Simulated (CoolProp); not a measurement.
A single-stage vapour-compression cycle with R1234ze(Z): evaporating at 312.15 K (dew point), condensing at 332.15 K (bubble point), superheat 10 K, subcooling 0 K, compressor efficiency 0.75, no pressure losses. Each further row changes one setting.

Model: reference Helmholtz-energy equation of state, Akasaka 2019, in CoolProp.

```tsv
case	cooling COP	pressure ratio	discharge temperature (K)	refrigerating effect (kJ/kg)	volumetric capacity (kJ/m³)
as stated	?	1.79	345.3	180	2350
evaporating temperature 317.15 K	14.8	1.54	344.4	?	?
condensing temperature 327.15 K	14.6	?	339.7	187	2440
subcooling 5 K	11.1	1.79	345.3	187	2440
superheat 20 K	?	1.79	?	189	?
compressor efficiency 0.65	9.29	1.79	347.8	180	2350
```

**Question.** What belongs in the gaps?

**Answer.** 
- as stated, cooling COP: 10.7
- evaporating temperature 317.15 K, refrigerating effect (kJ/kg): 183
- evaporating temperature 317.15 K, volumetric capacity (kJ/m³): 2780
- condensing temperature 327.15 K, pressure ratio: 1.56
- superheat 20 K, cooling COP: 10.8
- superheat 20 K, discharge temperature (K): 355.3
- superheat 20 K, volumetric capacity (kJ/m³): 2380
